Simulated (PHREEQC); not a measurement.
Predominance of Cd at 25 °C: total Cd 0.0005 mol/kgw, in an inert sodium salt; pH is set by adding NaOH or an inert acid, and the ionic strength runs from 0.013 to 0.54 mol/kgw over the map. No CO2 enters from the air. The second axis is log10 of total C(4) in mol/kgw; Cd is present as Cd, under 0.21 atm of O2. Solids allowed: Cd(OH)2, Otavite. Others were left out.  Each point names the form that holds most of the Cd.

All values are PHREEQC results (ion-association model, wateq4f.dat), not measurements.

```
log total C(4) | pH from 1 to 13 in steps of 1
    -1 | 1 1 1 1 3 3 3 3 3 3 3 2 2
  -1.5 | 1 1 1 1 1 3 3 3 3 3 3 2 2
    -2 | 1 1 1 1 1 3 3 3 3 3 3 2 2
  -2.5 | 1 1 1 1 1 3 3 3 3 3 3 2 2
    -3 | 1 1 1 1 1 3 3 3 3 3 3 2 2
  -3.5 | 1 1 1 1 1 1 3 3 3 3 2 2 2
    -4 | 1 1 1 1 1 1 1 1 2 2 2 2 2
  -4.5 | 1 1 1 1 1 1 1 1 2 2 2 2 2
    -5 | 1 1 1 1 1 1 1 1 2 2 2 2 2
  -5.5 | 1 1 1 1 1 1 1 1 2 2 2 2 2
    -6 | 1 1 1 1 1 1 1 1 2 2 2 2 2
  -6.5 | 1 1 1 1 1 1 1 1 2 2 2 2 2
    -7 | 1 1 1 1 1 1 1 1 2 2 2 2 2
```

Key: 1 = Cd+2, 2 = Cd(OH)2 (solid), 3 = Otavite (solid).

Phases and species missing from the database can't appear, and slow reactions may keep a real system off this map.
